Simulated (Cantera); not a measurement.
Source: NASA polynomial tables (part measured, part estimated), evaluated in Cantera. Values are per mole of reaction as written; species without (g) are pure solids or liquids, kept so even where they would boil at 1 bar.

2 Li3N → 6 Li(g) + N2(g), with ΔH° = 1284.9 kJ and ΔS° = 899.0 J/K at 300 K.

Q: How far is the shortcut ΔG° ≈ ΔH°(300 K) − T·ΔS°(300 K) from the full temperature-dependent value at 423, 473, 523, 573, 623, 673, 723 K?

A: 
| T (K) | shortcut (kJ) | full (kJ) | difference (kJ) | difference in log10 K |
|---|---|---|---|---|
| 423 | 904.6 | 904.8 | -0.1 | 0.02 |
| 473 | 859.7 | 860.1 | -0.4 | 0.04 |
| 523 | 814.7 | 815.6 | -0.8 | 0.08 |
| 573 | 769.8 | 771.3 | -1.5 | 0.14 |
| 623 | 724.8 | 727.2 | -2.4 | 0.20 |
| 673 | 679.9 | 683.4 | -3.5 | 0.27 |
| 723 | 634.9 | 639.8 | -4.9 | 0.36 |
The shortcut ignores the heat-capacity change of the reaction.
